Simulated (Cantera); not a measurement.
A perfectly stirred reactor is fed with 0.329 % C2H6, 0.0827 % O2, 99.6 % N2, equivalence ratio 14, at 12.0 bar; it is held at 1275 K, and followed from long to short residence time.

Computed with Cantera and GRI-Mech 3.0 (53 species, 325 reactions). GRI-Mech 3.0 stops at C3 and has no aromatics, soot or wall deposition, so with more carbon than oxygen in the feed, carbon stays in small species such as C2H2 where larger ones or solid carbon would form. The pressure lies above the range GRI-Mech 3.0 was tuned for (to about 10 atm).

Task: Predict: x(C2H6) at τ = 2.00 s; x(O2) at τ = 2.00 s; x(CH3) at τ = 2.00 s; x(C2H6) at τ = 77.0 ms; x(O2) at τ = 77.0 ms; x(CH3) at τ = 77.0 ms.

Result: 
| Item | Value |
|---|---|
| x(C2H6) at τ = 2.00 s | 2.84e-5 |
| x(O2) at τ = 2.00 s | 2.04e-5 |
| x(CH3) at τ = 2.00 s | 5.37e-7 |
| x(C2H6) at τ = 77.0 ms | 0.000177 |
| x(O2) at τ = 77.0 ms | 9.97e-5 |
| x(CH3) at τ = 77.0 ms | 1.49e-6 |
